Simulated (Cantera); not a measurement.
A closed system holds: 1 mol Ti(NMe2)4, 0.15 mol C3H8, 1 mol H2, equilibrated at 0.520 bar.

These are equilibrium values from Cantera (NASA tables, ideal gas, pure condensed phases), not measurements of a reactor. Candidate condensed phases: C, C6H6, C7H8, C8H18, Ti, TiC, TiN; 93 gas species. The feed counts by its element totals alone. TiN, TiC: taken at fixed stoichiometry. Condensed phases not in the tables: solid solutions among these carbides, nitrides and lower oxides. Kinetics and transport are ignored.

x: gas mole fraction; n: condensed amount in mol.

| T (K) | x H2 | x N2 | x CH4 | x HCN | x H | x C2H2 (acetylene) | x HNC | n C(graphite) | n TiN(s) | n TiC(s) |
|---|---|---|---|---|---|---|---|---|---|---|
| 1225 | 0.895 | 0.0999 | 0.00546 | 2.92e-5 | 4.09e-7 | 1.45e-7 | 1.65e-7 | 8.37 | 1.00 | 0 |
| 1275 | 0.896 | 0.0997 | … | … | … | … | … | 8.39 | 1.00 | 0 |
| 1325 | 0.898 | 0.0996 | 0.00281 | 7.80e-5 | 2.15e-6 | 7.64e-7 | 6.92e-7 | 8.41 | 1.00 | 0 |
| 1375 | 0.898 | 0.0995 | 0.00209 | 0.000121 | 4.50e-6 | 1.60e-6 | 1.31e-6 | 8.42 | 1.00 | 0 |
| 1425 | 0.899 | 0.0994 | 0.00158 | 0.000181 | 8.97e-6 | 3.17e-6 | 2.36e-6 | 8.42 | 1.00 | 0 |
| 1475 | 0.899 | 0.0993 | 0.00122 | 0.000264 | 1.71e-5 | 6.00e-6 | 4.10e-6 | 8.43 | 1.00 | 0 |
| 1525 | 0.899 | 0.0992 | 0.000960 | 0.000376 | 3.11e-5 | 1.09e-5 | 6.87e-6 | 8.43 | 1.00 | 0 |
| 1575 | 0.899 | 0.0991 | 0.000765 | 0.000522 | 5.47e-5 | 1.90e-5 | 1.11e-5 | 8.43 | 1.00 | 0 |
| 1625 | 0.899 | 0.0990 | 0.000619 | 0.000711 | 9.28e-5 | 3.20e-5 | 1.75e-5 | 8.43 | 1.00 | 0 |
| 1675 | 0.871 | 0.128 | … | … | … | … | … | 7.42 | 0 | 1.00 |
| 1725 | 0.870 | 0.128 | 0.000393 | 0.00140 | 0.000240 | 8.02e-5 | 4.44e-5 | 7.42 | 0 | 1.00 |
| 1775 | 0.870 | 0.127 | 0.000330 | 0.00181 | 0.000374 | 0.000124 | 6.47e-5 | 7.41 | 0 | 1.00 |
| 1825 | 0.870 | 0.127 | 0.000279 | 0.00230 | 0.000570 | 0.000187 | 9.23e-5 | 7.40 | 0 | 1.00 |

### Question
What belongs in the gaps?

### Answer

- 1275, x CH4: 0.00387
- 1275, x HCN: 4.87e-5
- 1275, x H: 9.68e-7
- 1275, x C2H2 (acetylene): 3.44e-7
- 1275, x HNC: 3.48e-7
- 1675, x CH4: 0.000475
- 1675, x HCN: 0.00106
- 1675, x H: 0.000150
- 1675, x C2H2 (acetylene): 5.06e-5
- 1675, x HNC: 2.98e-5
